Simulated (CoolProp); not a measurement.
The fluid at 296.16 K and 8.9 MPa flows at 1.2 m/s in a round tube of 100 mm bore and 45 µm roughness, fully developed (64/Re and Nu = 3.66 if laminar; Colebrook and Gnielinski if turbulent). The same conditions are run with several fluids, on thermodynamics alone (safety and materials aside).

Computed with CoolProp (reference Helmholtz-energy equation of state of each fluid (R142b: Lemmon 2006; R1234ze(E): Thol 2016; n-dodecane: Lemmon 2004; ethanol: Schroeder 2014; n-butane: Bücker 2006)).

Question: Rank R142b, R1234ze(E), n-dodecane, ethanol, n-butane by Reynolds number, highest first.

Answer: R1234ze(E) (644000), R142b (522000), n-butane (392000), ethanol (80400), n-dodecane (57600)

```
fluid       Darcy friction factor  pressure drop (Pa/m)  heat-transfer coefficient (W/(m² K))  mass flow (kg/h)
----------  ---------------------  --------------------  ------------------------------------  ----------------
R142b                      0.0173                   142                                  2030             38800
R1234ze(E)                 0.0171                   149                                  2260             40900
n-dodecane                 0.0219                   119                                   891             25600
ethanol                    0.0208                   119                                  1270             27000
n-butane                   0.0176                  74.5                                  1980             20000
```

Transport values come from each fluid's own correlations; those of R142b, R1234ze(E) are estimates that may be off by 10 % or more.
